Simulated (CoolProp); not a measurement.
A single-stage vapour-compression cycle with the fluid: evaporating at 255.15 K (dew point), condensing at 287.15 K (bubble point), superheat 10 K, subcooling 2 K, compressor efficiency 0.6, no pressure losses. The same conditions are run with several fluids, on thermodynamics alone (safety and materials aside).

Computed with CoolProp (reference Helmholtz-energy equation of state of each fluid (R1132(E): Akasaka 2024; R1123: Akasaka 2020; R141b: Lemmon 2006; n-butane: Bücker 2006; propylene: Lemmon 2013; CF3OCH3 (HFE-143m): Akasaka 2012)).

```csv
fluid,cooling COP,pressure ratio,discharge temperature (K),refrigerating effect (kJ/kg),volumetric capacity (kJ/m³)
R1132(E),4.08,2.76,331.7,230,3260
R1123,3.95,2.60,321.0,155,3990
R141b,4.39,4.44,332.1,219,135
n-butane,4.34,3.45,315.5,347,463
propylene,4.17,2.65,325.2,345,2330
CF3OCH3 (HFE-143m),4.23,3.20,316.2,178,1090
```
